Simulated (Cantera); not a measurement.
Predominance diagram of Cu at 1052 °C against the partial pressures of O₂ and F₂ (log10, bar). Source: NASA polynomial tables (part measured, part estimated), evaluated in Cantera. Candidates: Cu(s), CuF₂(l), CuO(s), Cu₂O(s). Only these pure phases compete in this equilibrium. 

**Question.** Which phase is stable at these pairs, and which metal-bearing vapour leads over it? (-33, -1.7); (-7.8, -17); (-17.5, -11.9); (-19.4, -11.9); (-21.4, -3.4); (-3.9, -1.7); (-23.3, -13.6)

**Answer.** 
```
log p(O₂)  log p(F₂)    phase  chief vapour  log p (bar)
---------  ---------  -------  ------------  -----------
-33             -1.7  CuF₂(l)          CuF₂         -2.2
-7.8             -17    Cu(s)           CuF         -3.5
-17.5          -11.9  CuF₂(l)          CuF₂         -2.2
-19.4          -11.9  CuF₂(l)          CuF₂         -2.2
-21.4           -3.4  CuF₂(l)          CuF₂         -2.2
-3.9            -1.7  CuF₂(l)          CuF₂         -2.2
-23.3          -13.6  CuF₂(l)          CuF₂         -2.2
```
